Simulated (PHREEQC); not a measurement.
PHREEQC input (ion-association model, phreeqc.dat):

```
SOLUTION 1
  temp 25
  units mol/kgw
  pH 7 charge
  N(5) 0.28
  Cu(2) 0.14
  Cl 0.0029
END
```

Output:

```
Initial solution 1.

-----------------------------Solution composition------------------------------

	Elements           Molality       Moles

	Cl                2.900e-03   2.900e-03
	Cu(2)             1.400e-01   1.400e-01
	N(5)              2.800e-01   2.800e-01

----------------------------Description of solution----------------------------

                                       pH  =   2.651      Charge balance
                                       pe  =   4.000
    Specific Conductance (µS/cm,  25°C)  = 23538
                        Density (g/cm³)  =   1.01834
                               Volume (L)  =   1.00788
                        Activity of water  =   0.993
                 Ionic strength (mol/kgw)  =   4.224e-01
                       Mass of water (kg)  =   1.000e+00
                 Total alkalinity (eq/kg)  =  -2.900e-03
                       Temperature (°C)  =  25.00
                  Electrical balance (eq)  =   6.610e-14
 Percent error, 100*(Cat-|An|)/(Cat+|An|)  =   0.00
                               Iterations  =   8
                                  Total H  = 1.110153e+02
                                  Total O  = 5.634622e+01

----------------------------Distribution of species----------------------------

                                               Log       Log       Log    mole V
   Species          Molality    Activity  Molality  Activity     Gamma  cm³/mol

   H+              2.900e-03   2.233e-03    -2.538    -2.651    -0.113      0.00
   OH-             6.963e-12   4.499e-12   -11.157   -11.347    -0.190     -3.06
   H2O             5.551e+01   9.928e-01     1.744    -0.003     0.000     18.07
Cl            2.900e-03
   Cl-             2.640e-03   1.746e-03    -2.578    -2.758    -0.180     18.64
   CuCl+           2.599e-04   1.722e-04    -3.585    -3.764    -0.179      1.51
   CuCl2           1.465e-07   1.615e-07    -6.834    -6.792     0.042     31.02
   CuCl3-          1.510e-12   1.000e-12   -11.821   -12.000    -0.179     (0)
   CuCl4-2         3.831e-17   8.751e-18   -16.417   -17.058    -0.641     (0)
Cu(2)         1.400e-01
   Cu+2            1.397e-01   3.665e-02    -0.855    -1.436    -0.581    -25.50
   CuCl+           2.599e-04   1.722e-04    -3.585    -3.764    -0.179      1.51
   CuOH+           2.459e-07   1.629e-07    -6.609    -6.788    -0.179     (0)
   CuCl2           1.465e-07   1.615e-07    -6.834    -6.792     0.042     31.02
   Cu2(OH)2+2      4.073e-08   1.161e-08    -7.390    -7.935    -0.545     (0)
   Cu(OH)2         1.373e-10   1.513e-10    -9.862    -9.820     0.042     (0)
   CuCl3-          1.510e-12   1.000e-12   -11.821   -12.000    -0.179     (0)
   CuCl4-2         3.831e-17   8.751e-18   -16.417   -17.058    -0.641     (0)
   Cu(OH)3-        5.545e-21   4.052e-21   -20.256   -20.392    -0.136     (0)
   Cu(OH)4-2       1.261e-30   3.593e-31   -29.899   -30.445    -0.545     (0)
H(0)          6.409e-17
   H2              3.204e-17   3.532e-17   -16.494   -16.452     0.042     28.61
N(5)          2.800e-01
   NO3-            2.800e-01   1.758e-01    -0.553    -0.755    -0.202     30.11
O(0)          0.000e+00
   O2              0.000e+00   0.000e+00   -59.524   -59.482     0.042     30.40

------------------------------Saturation indices-------------------------------

  Phase               SI** log IAP   log K(298 K,   1 atm)

  H2(g)           -13.35    -16.45   -3.10  H2
  H2O(g)           -1.51     -0.00    1.50  H2O
  O2(g)           -56.59    -59.48   -2.89  O2

**For a gas, SI = log10(fugacity). Fugacity = pressure * phi / 1 atm.
  For ideal gases, phi = 1.
```

Precipitation was switched off in this run. Rows of some solids may be left out of the saturation table. The pe isn't typed and stays at its default of 4, so the indices of metals, sulfur and redox gases mean little.
